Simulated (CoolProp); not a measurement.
A single-stage vapour-compression cycle with CF3OCH3 (HFE-143m): evaporating at 318.15 K (dew point), condensing at 360.15 K (bubble point), superheat 8 K, subcooling 2 K, compressor efficiency 0.75, no pressure losses. Each further row changes one setting.

Model: reference Helmholtz-energy equation of state, Akasaka 2012, in CoolProp.

```tsv
case	cooling COP	pressure ratio	discharge temperature (K)	refrigerating effect (kJ/kg)	volumetric capacity (kJ/m³)
as stated	3.80	2.58	373.1	99.9	4560
evaporating temperature 323.15 K	4.53	?	372.6	103	?
condensing temperature 355.15 K	4.63	?	367.5	109	4990
subcooling 7 K	4.19	2.58	373.1	110	5020
superheat 18 K	3.95	2.58	?	112	4800
compressor efficiency 0.65	3.29	2.58	375.7	99.9	4560
```

Problem. Fill in the missing entries.

Solution. 
- evaporating temperature 323.15 K, pressure ratio: 2.28
- evaporating temperature 323.15 K, volumetric capacity (kJ/m³): 5350
- condensing temperature 355.15 K, pressure ratio: 2.33
- superheat 18 K, discharge temperature (K): 382.2
